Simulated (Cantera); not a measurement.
An isothermal, constant-pressure homogeneous reactor starts with C2H6 : O2 : N2 = 0.013 : 0.0047 : 1 (molar parts), at 1300 K and 500000 Pa.

Cantera simulation using GRI-Mech 3.0 (53 species, 325 reactions); the numbers are that mechanism's predictions, not measurements. GRI-Mech 3.0 stops at C3 and has no aromatics, soot or wall deposition, so with more carbon than oxygen in the feed, carbon stays in small species such as C2H2 where larger ones or solid carbon would form.

x: mole fraction; the columns are a selection and need not sum to one.

```json
[
 {"t (s)": "0.000500", "x C2H6": "0.00892", "x O2": "0.00416", "x H2": "0.00323", "x C2H4": "0.00338", "x NO2": "3.41e-12", "x O": "7.96e-8", "x N2O": "1.62e-9"},
 {"t (s)": "0.00110", "x C2H6": "(withheld)", "x O2": "(withheld)", "x H2": "(withheld)", "x C2H4": "0.00687", "x NO2": "1.12e-11", "x O": "(withheld)", "x N2O": "(withheld)"},
 {"t (s)": "0.00243", "x C2H6": "0.000712", "x O2": "0.00110", "x H2": "0.0127", "x C2H4": "0.00724", "x NO2": "1.27e-11", "x O": "6.49e-8", "x N2O": "7.19e-9"},
 {"t (s)": "0.00536", "x C2H6": "(withheld)", "x O2": "(withheld)", "x H2": "0.0146", "x C2H4": "(withheld)", "x NO2": "5.33e-12", "x O": "(withheld)", "x N2O": "7.83e-9"},
 {"t (s)": "0.0118", "x C2H6": "5.64e-5", "x O2": "0.000127", "x H2": "0.0155", "x C2H4": "0.00478", "x NO2": "2.16e-12", "x O": "1.34e-9", "x N2O": "7.31e-9"},
 {"t (s)": "0.0261", "x C2H6": "2.69e-5", "x O2": "4.75e-5", "x H2": "0.0163", "x C2H4": "0.00389", "x NO2": "<1e-12", "x O": "2.37e-10", "x N2O": "6.15e-9"},
 {"t (s)": "0.0575", "x C2H6": "1.56e-5", "x O2": "1.63e-5", "x H2": "0.0170", "x C2H4": "0.00314", "x NO2": "<1e-12", "x O": "4.14e-11", "x N2O": "4.40e-9"},
 {"t (s)": "0.127", "x C2H6": "9.91e-6", "x O2": "4.46e-6", "x H2": "0.0175", "x C2H4": "0.00251", "x NO2": "<1e-12", "x O": "6.54e-12", "x N2O": "2.28e-9"},
 {"t (s)": "0.280", "x C2H6": "6.95e-6", "x O2": "6.81e-7", "x H2": "0.0180", "x C2H4": "0.00200", "x NO2": "<1e-12", "x O": "<1e-12", "x N2O": "5.93e-10"},
 {"t (s)": "0.617", "x C2H6": "5.67e-6", "x O2": "2.42e-8", "x H2": "0.0182", "x C2H4": "0.00170", "x NO2": "<1e-12", "x O": "<1e-12", "x N2O": "3.28e-11"},
 {"t (s)": "1.36", "x C2H6": "5.31e-6", "x O2": "2.86e-11", "x H2": "0.0181", "x C2H4": "0.00161", "x NO2": "<1e-12", "x O": "<1e-12", "x N2O": "<1e-12"},
 {"t (s)": "3.00", "x C2H6": "5.11e-6", "x O2": "<1e-12", "x H2": "0.0179", "x C2H4": "0.00157", "x NO2": "<1e-12", "x O": "<1e-12", "x N2O": "<1e-12"}
]
```

Problem. Fill in the missing entries.

Solution. 
- 0.00110, x C2H6: 0.00405
- 0.00110, x O2: 0.00304
- 0.00110, x H2: 0.00791
- 0.00110, x O: 1.60e-7
- 0.00110, x N2O: 4.13e-9
- 0.00536, x C2H6: 0.000160
- 0.00536, x O2: 0.000346
- 0.00536, x C2H4: 0.00587
- 0.00536, x O: 8.54e-9
